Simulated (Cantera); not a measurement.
Feed: 1 mol SiHCl₃, 0.16 mol C₂H₄, a varied amount of H₂, equilibrated at 0.190 bar.

Points: T (K) = 1673, 1773, 1873, 1973, 2073, 2173, 2273, 2373, 2473, 2573; n(H2) (mol) = 120, 140, 170, 210, 250, 300, 370, 440, 530, 640.

Cantera's Mixture.equilibrate('TP', solver="vcs", rtol=1e-11, max_steps=5000) on the NASA tables stopped like this:

```
ERROR: FAILURE its = 5001!

*******************************************************************************
CanteraError thrown by MultiPhase::equilibrate:
VCS solver failed. Return code: -1
*******************************************************************************
```

Problem. What got this run through?

Solution. One answer among several that fit: The failure is numerical, not chemical. The same input converged with solver="gibbs", rtol=1e-10, max_steps=50000, and the result passed a check of the equilibrium conditions:
```
   1673        120  Si(cr) + SiC(b)
   1673        140  Si(cr) + SiC(b)
   1673        170  Si(cr) + SiC(b)
   1673        210  Si(cr) + SiC(b)
   1673        250  Si(cr) + SiC(b)
   1673        300  Si(cr) + SiC(b)
   1673        370  Si(cr) + SiC(b)
   1673        440  Si(cr) + SiC(b)
   1673        530  Si(cr) + SiC(b)
   1673        640  Si(cr) + SiC(b)
   1773        120  Si(L) + SiC(b)
   1773        140  Si(L) + SiC(b)
   1773        170  Si(L) + SiC(b)
   1773        210  Si(L) + SiC(b)
   1773        250  Si(L) + SiC(b)
   1773        300  Si(L) + SiC(b)
   1773        370  Si(L) + SiC(b)
   1773        440  Si(L) + SiC(b)
   1773        530  Si(L) + SiC(b)
   1773        640  Si(L) + SiC(b)
   1873        120  Si(L) + SiC(b)
   1873        140  Si(L) + SiC(b)
   1873        170  Si(L) + SiC(b)
   1873        210  Si(L) + SiC(b)
   1873        250  Si(L) + SiC(b)
   1873        300  Si(L) + SiC(b)
   1873        370  Si(L) + SiC(b)
   1873        440  Si(L) + SiC(b)
   1873        530  Si(L) + SiC(b)
   1873        640  Si(L) + SiC(b)
   1973        120  Si(L) + SiC(b)
   1973        140  Si(L) + SiC(b)
   1973        170  Si(L) + SiC(b)
   1973        210  Si(L) + SiC(b)
   1973        250  Si(L) + SiC(b)
   1973        300  Si(L) + SiC(b)
   1973        370  Si(L) + SiC(b)
   1973        440  Si(L) + SiC(b)
   1973        530  Si(L) + SiC(b)
   1973        640  Si(L) + SiC(b)
   2073        120  Si(L) + SiC(b)
   2073        140  Si(L) + SiC(b)
   2073        170  Si(L) + SiC(b)
   2073        210  Si(L) + SiC(b)
   2073        250  Si(L) + SiC(b)
   2073        300  Si(L) + SiC(b)
   2073        370  Si(L) + SiC(b)
   2073        440  Si(L) + SiC(b)
   2073        530  Si(L) + SiC(b)
   2073        640  Si(L) + SiC(b)
   2173        120  Si(L) + SiC(b)
   2173        140  Si(L) + SiC(b)
   2173        170  Si(L) + SiC(b)
   2173        210  Si(L) + SiC(b)
   2173        250  Si(L) + SiC(b)
   2173        300  SiC(b)
   2173        370  SiC(b)
   2173        440  SiC(b)
   2173        530  SiC(b)
   2173        640  SiC(b)
   2273        120  SiC(b)
   2273        140  SiC(b)
   2273        170  SiC(b)
   2273        210  SiC(b)
   2273        250  SiC(b)
   2273        300  SiC(b)
   2273        370  SiC(b)
   2273        440  gas only
   2273        530  gas only
   2273        640  gas only
   2373        120  SiC(b)
   2373        140  gas only
   2373        170  gas only
   2373        210  gas only
   2373        250  gas only
   2373        300  gas only
   2373        370  gas only
   2373        440  gas only
   2373        530  gas only
   2373        640  gas only
   2473        120  gas only
   2473        140  gas only
   2473        170  gas only
   2473        210  gas only
   2473        250  gas only
   2473        300  gas only
   2473        370  gas only
   2473        440  gas only
   2473        530  gas only
   2473        640  gas only
   2573        120  gas only
   2573        140  gas only
   2573        170  gas only
   2573        210  gas only
   2573        250  gas only
   2573        300  gas only
   2573        370  gas only
   2573        440  gas only
   2573        530  gas only
   2573        640  gas only
```

The gas is ideal and each condensed phase is pure. Mutual solubility and eutectic melting of coexisting phases are not modelled. The tables' values for SiCl3 are old estimates.
